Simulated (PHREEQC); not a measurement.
Part of a PHREEQC output (ion-association model, wateq4f.dat) (species under 1e-09 mol/kgw left out):

```
Initial solution 1.

-----------------------------Solution composition------------------------------

	Elements           Molality       Moles

	B                 5.500e-05   5.500e-05
	C(4)              3.239e-04   3.239e-04  Equilibrium with CO2(g)
	F                 4.900e-01   4.900e-01
	N(-3)             2.900e-02   2.900e-02
	S(6)              6.200e-05   6.200e-05
	Si                7.200e-02   7.200e-02

----------------------------Description of solution----------------------------

                                       pH  =   1.037      Charge balance
                                       pe  =   4.000
                        Activity of water  =   0.995
                 Ionic strength (mol/kgw)  =   2.167e-01
                       Mass of water (kg)  =   1.000e+00
                 Total alkalinity (eq/kg)  =  -4.611e-01
                       Total CO2 (mol/kg)  =   3.239e-04
                       Temperature (°C)  =  25.00
                  Electrical balance (eq)  =  -1.665e-15
 Percent error, 100*(Cat-|An|)/(Cat+|An|)  =  -0.00
                               Iterations  =  24
                                  Total H  = 1.113014e+02
                                  Total O  = 5.550711e+01

----------------------------Distribution of species----------------------------

                                               Log       Log       Log    mole V
   Species          Molality    Activity  Molality  Activity     Gamma  cm³/mol

   H+              1.157e-01   9.194e-02    -0.937    -1.037    -0.100      0.00
   H2O             5.551e+01   9.954e-01     1.744    -0.002     0.000     18.07
B             5.500e-05
   BF4-            5.456e-05   3.673e-05    -4.263    -4.435    -0.172     (0)
   BF3OH-          4.164e-07   2.804e-07    -6.380    -6.552    -0.172     (0)
   H3BO3           1.584e-08   1.665e-08    -7.800    -7.779     0.022     (0)
   BF2(OH)2-       1.181e-08   7.952e-09    -7.928    -8.100    -0.172     (0)
C(4)          3.239e-04
   CO2             3.239e-04   3.405e-04    -3.490    -3.468     0.022     (0)
   HCO3-           2.212e-09   1.640e-09    -8.655    -8.785    -0.130     (0)
F             4.900e-01
   SiF6-2          7.200e-02   2.085e-02    -1.143    -1.681    -0.538     (0)
   HF              4.567e-02   4.801e-02    -1.340    -1.319     0.022     (0)
   H2F2            5.714e-03   6.007e-03    -2.243    -2.221     0.022     (0)
   F-              4.971e-04   3.482e-04    -3.304    -3.458    -0.155     (0)
   HF2-            9.158e-05   6.414e-05    -4.038    -4.193    -0.155     (0)
   BF4-            5.456e-05   3.673e-05    -4.263    -4.435    -0.172     (0)
   BF3OH-          4.164e-07   2.804e-07    -6.380    -6.552    -0.172     (0)
   BF2(OH)2-       1.181e-08   7.952e-09    -7.928    -8.100    -0.172     (0)
N(-3)         2.900e-02
   NH4+            2.900e-02   2.155e-02    -1.538    -1.666    -0.129     (0)
   NH4SO4-         1.443e-06   1.059e-06    -5.841    -5.975    -0.135     (0)
S(6)          6.200e-05
   HSO4-           4.712e-05   3.409e-05    -4.327    -4.467    -0.141     (0)
   SO4-2           1.343e-05   3.813e-06    -4.872    -5.419    -0.547     (0)
   NH4SO4-         1.443e-06   1.059e-06    -5.841    -5.975    -0.135     (0)
Si            7.200e-02
   SiF6-2          7.200e-02   2.085e-02    -1.143    -1.681    -0.538     (0)
   H4SiO4          1.011e-07   1.062e-07    -6.995    -6.974     0.022     (0)

------------------------------Saturation indices-------------------------------

  Phase               SI** log IAP   log K(298 K,   1 atm)

  Chalcedony       -3.42     -6.97   -3.55  SiO2
  CO2(g)           -2.00     -3.47   -1.47  CO2
  Cristobalite     -3.38     -6.97   -3.59  SiO2
  H2(g)           -10.07    -13.22   -3.15  H2
  H2O(g)           -1.51     -0.00    1.51  H2O
  NH3(g)          -11.64     -9.87    1.77  NH3
  O2(g)           -63.05    -65.94   -2.89  O2
  Quartz           -2.99     -6.97   -3.98  SiO2
  Silicagel        -3.95     -6.97   -3.02  SiO2
  SiO2(a)          -4.26     -6.97   -2.71  SiO2

**For a gas, SI = log10(fugacity). Fugacity = pressure * phi / 1 atm.
  For ideal gases, phi = 1.
```

**Question.** What share of the S does its main species hold, and what mean charge does dissolved S carry?

**Answer.** HSO4- holds 76 % of the S; over all its species the charge per S is -1.22.

No solid was allowed to form. SiF6-2 is the database's only silicon fluoride. Real BF4- forms and hydrolyses slowly; the run takes it at equilibrium. Rows of some solids may be left out of the saturation table. The pe isn't typed and stays at its default of 4, so the indices of metals, sulfur and redox gases mean little.
